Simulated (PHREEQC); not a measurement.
PHREEQC input (ion-association model, phreeqc.dat):

```
SOLUTION 1
  temp 25
  units mol/kgw
  pH 7 charge
  S(6) 0.17
  Cl 0.413
  Al 0.031
  Mg 0.16
END
```

Output (species under 1e-08 mol/kgw left out):

```
Initial solution 1.

-----------------------------Solution composition------------------------------

	Elements           Molality       Moles

	Al                3.100e-02   3.100e-02
	Cl                4.130e-01   4.130e-01
	Mg                1.600e-01   1.600e-01
	S(6)              1.700e-01   1.700e-01

----------------------------Description of solution----------------------------

                                       pH  =   0.736      Charge balance
                                       pe  =   4.000
    Specific Conductance (µS/cm,  25°C)  = 89702
                        Density (g/cm³)  =   1.02363
                               Volume (L)  =   1.01212
                        Activity of water  =   0.984
                 Ionic strength (mol/kgw)  =   7.437e-01
                       Mass of water (kg)  =   1.000e+00
                 Total alkalinity (eq/kg)  =  -3.400e-01
                       Temperature (°C)  =  25.00
                  Electrical balance (eq)  =   2.422e-10
 Percent error, 100*(Cat-|An|)/(Cat+|An|)  =   0.00
                               Iterations  =  11
                                  Total H  = 1.113524e+02
                                  Total O  = 5.618622e+01

----------------------------Distribution of species----------------------------

                                               Log       Log       Log    mole V
   Species          Molality    Activity  Molality  Activity     Gamma  cm³/mol

   H+              2.443e-01   1.837e-01    -0.612    -0.736    -0.124      0.00
   H2O             5.551e+01   9.836e-01     1.744    -0.007     0.000     18.07
Al            3.100e-02
   AlSO4+          1.707e-02   1.093e-02    -1.768    -1.961    -0.193     (0)
   Al+3            1.121e-02   8.601e-04    -1.950    -3.065    -1.115    -40.18
   Al(SO4)2-       2.170e-03   1.390e-03    -2.664    -2.857    -0.193     (0)
   AlHSO4+2        5.496e-04   1.781e-04    -3.260    -3.749    -0.490     (0)
   AlOH+2          2.269e-07   4.575e-08    -6.644    -7.340    -0.695    -26.59
Cl            4.130e-01
   Cl-             4.130e-01   2.581e-01    -0.384    -0.588    -0.204     18.83
Mg            1.600e-01
   Mg+2            1.301e-01   3.761e-02    -0.886    -1.425    -0.539    -20.36
   MgSO4           2.987e-02   3.545e-02    -1.525    -1.450     0.074      5.84
S(6)          1.700e-01
   HSO4-           9.515e-02   7.179e-02    -1.022    -1.144    -0.122     41.00
   MgSO4           2.987e-02   3.545e-02    -1.525    -1.450     0.074      5.84
   SO4-2           2.302e-02   4.020e-03    -1.638    -2.396    -0.758     17.65
   AlSO4+          1.707e-02   1.093e-02    -1.768    -1.961    -0.193     (0)
   Al(SO4)2-       2.170e-03   1.390e-03    -2.664    -2.857    -0.193     (0)
   AlHSO4+2        5.496e-04   1.781e-04    -3.260    -3.749    -0.490     (0)

------------------------------Saturation indices-------------------------------

  Phase               SI** log IAP   log K(298 K,   1 atm)

  Al(OH)3(a)      -11.68     -0.88   10.80  Al(OH)3
  Gibbsite         -8.99     -0.88    8.11  Al(OH)3
  H2(g)            -9.52    -12.62   -3.10  H2
  H2O(g)           -1.51     -0.01    1.50  H2O
  O2(g)           -64.26    -67.15   -2.89  O2

**For a gas, SI = log10(fugacity). Fugacity = pressure * phi / 1 atm.
  For ideal gases, phi = 1.
```

Precipitation was switched off in this run. Ionic strength above about 0.7 mol/kgw puts this run outside the model's range. Rows of some solids may be left out of the saturation table. The pe isn't typed and stays at its default of 4, so the indices of metals, sulfur and redox gases mean little.
